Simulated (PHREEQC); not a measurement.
0.028 g of hydrous ferric oxide (600 m²/g; 0.2 weak and 0.005 strong sites per Fe, Dzombak-Morel constants, diffuse double layer) in 1 kg of water with 0.05 mol/kgw of an inert sodium salt and 0.00044 mmol/kgw NaF, 0.00095 mmol/kgw CdCl2 and 0.00027 mmol/kgw ZnCl2, at 25 °C; the pH is set by adding NaOH or the inert anion's acid. Oxygen is held at 0.21 atm. CO2 from the air is kept out. Nothing may precipitate in this run.

Equilibrium calculation in PHREEQC: ion-association model, wateq4f.dat.

**Question.** Predict F sorbed (%), surface charge σ (C/m²), surface potential ψ (mV) at pH = 7.67, 9.67.

**Answer.** 
```json
[
 {"pH": "7.67", "F sorbed (%)": "0.4", "surface charge σ (C/m²)": "0.013", "surface potential ψ (mV)": "24"},
 {"pH": "9.67", "F sorbed (%)": "0.0", "surface charge σ (C/m²)": "-0.053", "surface potential ψ (mV)": "-74"}
]
```

The oxide is taken as insoluble; below pH 4 it would dissolve.
